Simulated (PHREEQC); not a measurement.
0.23 mol of Quartz (SiO2) reacts with 1 kg of water at 60 °C by the database's rate law, with 5.7 m² per mol, salt factor 1. Oxygen is held at 0.21 atm. CO2 is held at log p = -3.4 (atm). No other solid was allowed to form.

Base run: PHREEQC, ion-association model, phreeqc.dat. Each further column changes one thing. The table gives dissolved Si (mol/kgw).

```
time (s)     base  surface area ten times larger  temperature from 60 to 75 °C
--------  -------  -----------------------------  ----------------------------
10000     1.21e-8                     (withheld)                       4.89e-8
25100     3.03e-8                        3.03e-7                       1.23e-7
63100     7.62e-8                        7.61e-7                       3.09e-7
158000    1.91e-7                        1.90e-6                       7.72e-7
398000    4.80e-7                        4.77e-6                       1.94e-6
631000    7.61e-7                        7.52e-6                       3.08e-6
1580000   1.90e-6                        1.85e-5                       7.66e-6
3980000   4.77e-6                     (withheld)                       1.91e-5
1.00e7    1.18e-5                     (withheld)                       4.63e-5
```

### Question
Some entries are withheld; supply them.

### Answer

- 10000, surface area ten times larger: 1.21e-7
- 3980000, surface area ten times larger: 4.44e-5
- 1.00e7, surface area ten times larger: 9.95e-5

At this temperature some constants are extrapolated from 25 °C, and those without enthalpy data are left unchanged.
